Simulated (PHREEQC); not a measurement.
Part of a PHREEQC output (ion-association model, wateq4f.dat) (species under 1e-09 mol/kgw left out):

```
Initial solution 1.

-----------------------------Solution composition------------------------------

	Elements           Molality       Moles

	Cl                1.700e-01   1.700e-01
	Fe(3)             2.600e-03   2.600e-03
	Mn(2)             1.100e-04   1.100e-04
	S(6)              4.010e-03   4.010e-03

----------------------------Description of solution----------------------------

                                       pH  =   0.873      Charge balance
                                       pe  =   4.000
                        Activity of water  =   0.994
                 Ionic strength (mol/kgw)  =   1.766e-01
                       Mass of water (kg)  =   1.000e+00
                 Total alkalinity (eq/kg)  =  -1.752e-01
                       Temperature (°C)  =  25.00
                  Electrical balance (eq)  =   1.567e-13
 Percent error, 100*(Cat-|An|)/(Cat+|An|)  =   0.00
                               Iterations  =  21
                                  Total H  = 1.111825e+02
                                  Total O  = 5.552227e+01

----------------------------Distribution of species----------------------------

                                               Log       Log       Log    mole V
   Species          Molality    Activity  Molality  Activity     Gamma  cm³/mol

   H+              1.668e-01   1.339e-01    -0.778    -0.873    -0.096      0.00
   H2O             5.551e+01   9.942e-01     1.744    -0.003     0.000     18.07
Cl            1.700e-01
   Cl-             1.683e-01   1.214e-01    -0.774    -0.916    -0.142     (0)
   FeCl+2          1.158e-03   3.603e-04    -2.936    -3.443    -0.507     (0)
   FeCl2+          2.599e-04   1.954e-04    -3.585    -3.709    -0.124     (0)
   MnCl+           1.990e-05   1.486e-05    -4.701    -4.828    -0.127     (0)
   FeCl3           2.277e-06   2.372e-06    -5.643    -5.625     0.018     (0)
   MnCl2           7.560e-07   7.874e-07    -6.121    -6.104     0.018     (0)
   MnCl3-          3.525e-08   2.633e-08    -7.453    -7.580    -0.127     (0)
Fe(3)         2.600e-03
   FeCl+2          1.158e-03   3.603e-04    -2.936    -3.443    -0.507     (0)
   Fe+3            7.123e-04   9.828e-05    -3.147    -4.008    -0.860     (0)
   FeCl2+          2.599e-04   1.954e-04    -3.585    -3.709    -0.124     (0)
   FeSO4+          2.454e-04   1.832e-04    -3.610    -3.737    -0.127     (0)
   FeHSO4+2        2.056e-04   6.568e-05    -3.687    -4.183    -0.496     (0)
   FeOH+2          1.515e-05   4.713e-06    -4.820    -5.327    -0.507     (0)
   FeCl3           2.277e-06   2.372e-06    -5.643    -5.625     0.018     (0)
   Fe(SO4)2-       9.068e-07   6.818e-07    -6.042    -6.166    -0.124     (0)
   Fe2(OH)2+4      5.738e-08   5.978e-10    -7.241    -9.223    -1.982     (0)
   Fe(OH)2+        1.538e-08   1.159e-08    -7.813    -7.936    -0.123     (0)
Mn(2)         1.100e-04
   Mn+2            8.844e-05   3.004e-05    -4.053    -4.522    -0.469     (0)
   MnCl+           1.990e-05   1.486e-05    -4.701    -4.828    -0.127     (0)
   MnSO4           8.723e-07   9.085e-07    -6.059    -6.042     0.018     (0)
   MnCl2           7.560e-07   7.874e-07    -6.121    -6.104     0.018     (0)
   MnCl3-          3.525e-08   2.633e-08    -7.453    -7.580    -0.127     (0)
S(6)          4.010e-03
   HSO4-           3.001e-03   2.213e-03    -2.523    -2.655    -0.132     (0)
   SO4-2           5.557e-04   1.701e-04    -3.255    -3.769    -0.514     (0)
   FeSO4+          2.454e-04   1.832e-04    -3.610    -3.737    -0.127     (0)
   FeHSO4+2        2.056e-04   6.568e-05    -3.687    -4.183    -0.496     (0)
   Fe(SO4)2-       9.068e-07   6.818e-07    -6.042    -6.166    -0.124     (0)
   MnSO4           8.723e-07   9.085e-07    -6.059    -6.042     0.018     (0)

------------------------------Saturation indices-------------------------------

  Phase               SI** log IAP   log K(298 K,   1 atm)

  Birnessite      -36.63      6.97   43.60  MnO2
  Fe(OH)2.7Cl.3     1.11     -1.93   -3.04  Fe(OH)2.7Cl0.3
  Fe(OH)3(a)       -6.29     -1.40    4.89  Fe(OH)3
  Goethite         -0.39     -1.39   -1.00  FeOOH
  H2(g)            -9.75    -12.90   -3.15  H2
  H2O(g)           -1.51     -0.00    1.51  H2O
  Hausmannite     -59.62      1.41   61.03  Mn3O4
  Hematite          1.23     -2.78   -4.01  Fe2O3
  JarositeH        -9.82    -15.21   -5.39  (H3O)Fe3(SO4)2(OH)6
  Maghemite        -9.17     -2.78    6.39  Fe2O3
  Manganite       -23.25      2.09   25.34  MnOOH
  MnCl2:4H2O       -9.07     -6.36    2.71  MnCl2:4H2O
  MnSO4           -10.96     -8.29    2.67  MnSO4
  Nsutite         -35.60      6.97   42.56  MnO2
  O2(g)           -63.70    -66.59   -2.89  O2
  Pyrochroite     -17.98     -2.78   15.20  Mn(OH)2
  Pyrolusite      -34.41      6.97   41.38  MnO2

**For a gas, SI = log10(fugacity). Fugacity = pressure * phi / 1 atm.
  For ideal gases, phi = 1.
```

Task: What share of the Fe does its main species hold, and what mean charge does dissolved Fe carry?

Result: FeCl+2 holds 45 % of the Fe; over all its species the charge per Fe is 2.08.

Precipitation was switched off in this run. Examples of supersaturated solids here: Hematite (slow to form). Others may be too. Species that the database lacks are ignored. Rows of some solids may be left out of the saturation table. The pe isn't typed and stays at its default of 4, so the indices of metals, sulfur and redox gases mean little.
